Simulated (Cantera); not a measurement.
Cantera run:

```python
import numpy as np
import cantera as ct

gas_names = """
    N NO NO2 NO3 N2 N2O O O2 O3 Ti TiO TiO2
""".split()
cond_names = """
    Ti(a) Ti(b) Ti(L) TiN(s) TiN(L) TiO(a) TiO(b) TiO(L) TiO2(ru) TiO2(L) Ti2O3(a) Ti2O3(b) Ti2O3(L)
    Ti3O5(a) Ti3O5(b) Ti3O5(L) Ti4O7(s) Ti4O7(L)
""".split()


# ... load() reads the species with a 1 bar reference pressure and builds the phases ...
atoms = {
    'TiN': {'Ti': 1, 'N': 1},
    'O2': {'O': 2},
}
top_T = {}  # K; cautious upper limits of use, not melting points


# ... equilibrate(T, P, feed) seeds the gas with the atoms and calls Mixture.equilibrate('TP', solver="vcs", rtol=1e-11, max_steps=5000) ...
results = []
feed = {'TiN': 1, 'O2': 0.14}  # mol
P = 3.1  # Pa
for T in [898, 948, 998, 1048, 1098, 1148, 1198]:
    mix = equilibrate(T, P, feed)
    results.append((T, P, feed, dict(zip(mix.species_names, mix.species_moles))))
    x = sorted(zip(gas.X, gas.species_names), reverse=True)
    print(f"T = {T:g} K  P = {P:g} Pa  gas = {mix.phase_moles(0):.4g} mol")
    print("   x: " + "  ".join(f"{s} {v:.3e}" for v, s in x if v > 1e-05))
    print("   condensed (mol): " + ("  ".join(f"{mix.phase(i).name} {mix.phase_moles(i):.4g}"
          for i in range(1, mix.n_phases) if mix.phase_moles(i) > 1e-12) or "none"))
```

It prints:

```
T = 898 K  P = 3.1 Pa  gas = 0.08 mol
   x: N2 1.000e+00
   condensed (mol): TiN(s) 0.84  Ti4O7(s) 0.04
T = 948 K  P = 3.1 Pa  gas = 0.08 mol
   x: N2 1.000e+00
   condensed (mol): TiN(s) 0.84  Ti4O7(s) 0.04
T = 998 K  P = 3.1 Pa  gas = 0.08 mol
   x: N2 1.000e+00
   condensed (mol): TiN(s) 0.84  Ti4O7(s) 0.04
T = 1048 K  P = 3.1 Pa  gas = 0.08 mol
   x: N2 1.000e+00
   condensed (mol): TiN(s) 0.84  Ti4O7(s) 0.04
T = 1098 K  P = 3.1 Pa  gas = 0.084 mol
   x: N2 1.000e+00
   condensed (mol): TiN(s) 0.832  Ti3O5(b) 0.056
T = 1148 K  P = 3.1 Pa  gas = 0.084 mol
   x: N2 1.000e+00
   condensed (mol): TiN(s) 0.832  Ti3O5(b) 0.056
T = 1198 K  P = 3.1 Pa  gas = 0.084 mol
   x: N2 1.000e+00
   condensed (mol): TiN(s) 0.832  Ti3O5(b) 0.056
```

Method: chemical equilibrium by Gibbs-energy minimisation in Cantera with the NASA 1993 tables (ideal gas, pure condensed phases). Mutual solubility and eutectic melting of coexisting phases are not modelled. TiN: taken at fixed stoichiometry. Condensed phases not in the tables: Magnéli phases beyond Ti4O7.
